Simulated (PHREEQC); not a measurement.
Part of a PHREEQC output (ion-association model, phreeqc.dat) (species under 1e-09 mol/kgw left out):

```
Initial solution 1.

-----------------------------Solution composition------------------------------

	Elements           Molality       Moles

	F                 2.660e-02   2.660e-02
	Si                2.600e-03   2.600e-03

----------------------------Description of solution----------------------------

                                       pH  =   2.228      Charge balance
                                       pe  =   4.000
    Specific Conductance (µS/cm,  25°C)  = 2171
                        Density (g/cm³)  =   0.99741
                               Volume (L)  =   1.00320
                        Activity of water  =   1.000
                 Ionic strength (mol/kgw)  =   9.055e-03
                       Mass of water (kg)  =   1.000e+00
                 Total alkalinity (eq/kg)  =  -2.660e-02
                       Temperature (°C)  =  25.00
                  Electrical balance (eq)  =  -2.733e-15
 Percent error, 100*(Cat-|An|)/(Cat+|An|)  =  -0.00
                               Iterations  =   8
                                  Total H  = 1.110286e+02
                                  Total O  = 5.550622e+01

----------------------------Distribution of species----------------------------

                                               Log       Log       Log    mole V
   Species          Molality    Activity  Molality  Activity     Gamma  cm³/mol

   H+              6.456e-03   5.917e-03    -2.190    -2.228    -0.038      0.00
   H2O             5.551e+01   9.997e-01     1.744    -0.000     0.000     18.07
F             2.660e-02
   HF              9.701e-03   9.722e-03    -2.013    -2.012     0.001     12.50
   SiF6-2          2.599e-03   1.766e-03    -2.585    -2.753    -0.168     42.81
   F-              1.212e-03   1.096e-03    -2.917    -2.960    -0.044     -1.26
   HF2-            4.511e-05   4.087e-05    -4.346    -4.389    -0.043     22.12
Si            2.600e-03
   SiF6-2          2.599e-03   1.766e-03    -2.585    -2.753    -0.168     42.81
   H4SiO4          5.486e-07   5.498e-07    -6.261    -6.260     0.001     52.08

------------------------------Saturation indices-------------------------------

  Phase               SI** log IAP   log K(298 K,   1 atm)

  Chalcedony       -2.71     -6.26   -3.55  SiO2
  H2(g)           -12.50    -15.61   -3.10  H2
  H2O(g)           -1.50     -0.00    1.50  H2O
  O2(g)           -58.28    -61.17   -2.89  O2
  Quartz           -2.28     -6.26   -3.98  SiO2
  SiO2(a)          -3.55     -6.26   -2.71  SiO2

**For a gas, SI = log10(fugacity). Fugacity = pressure * phi / 1 atm.
  For ideal gases, phi = 1.
```

What share of the F does its main species hold, and what mean charge does dissolved F carry?

SiF6-2 holds 59 % of the F; over all its species the charge per F is -0.24.

No solid was allowed to form. Species that the database lacks are ignored. SiF6-2 is the database's only silicon fluoride. Rows of some solids may be left out of the saturation table. The pe isn't typed and stays at its default of 4, so the indices of metals, sulfur and redox gases mean little. The printed conductance leaves out ions that have no diffusion coefficient in the database.
